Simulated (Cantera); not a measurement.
Predominance diagram of Fe at 1750 K against the partial pressures of O2 and S2 (log10, bar). Standard-state values (1 bar) from the NASA 1993 polynomials, evaluated with Cantera. Candidates: Fe(δ), FeO(l), FeS(l), Fe2O3(s), Fe3O4(s). Only these pure phases compete in this equilibrium. FeO, FeS: taken at fixed stoichiometry.

```
log p(S2) \ log p(O2)
        columns: -23, -22, -21, -20, -19, -18, -17, -16, -15, -14, -13, -12, -11, -10, -9, -8, -7, -6, -5, -4, -3, -2, -1, 0
      1  A A A A A A A A A A A A A A A A A B B B B B B B
    0.1  A A A A A A A A A A A A A A A A A B B B B B B B
   -0.8  A A A A A A A A A A A A A A A A A C B B B B B B
   -1.7  A A A A A A A A A A A A A A A A C C B B B B B B
   -2.6  A A A A A A A A A A A A A A A C C C C B B B B B
   -3.5  A A A A A A A A A A A A A A C C C C C B B B B B
   -4.4  D D D D D D D D D D D D D D C C C C C E B B B B
   -5.3  D D D D D D D D D D D D D D C C C C C E B B B B
   -6.2  D D D D D D D D D D D D D D C C C C C E E B B B
   -7.1  D D D D D D D D D D D D D D C C C C C E E B B B
     -8  D D D D D D D D D D D D D D C C C C C E E E B B
```

A: FeS(l); B: out of reach (another gas would pass 10 bar, or a non-metal would condense); C: FeO(l); D: Fe(δ); E: Fe3O4(s).
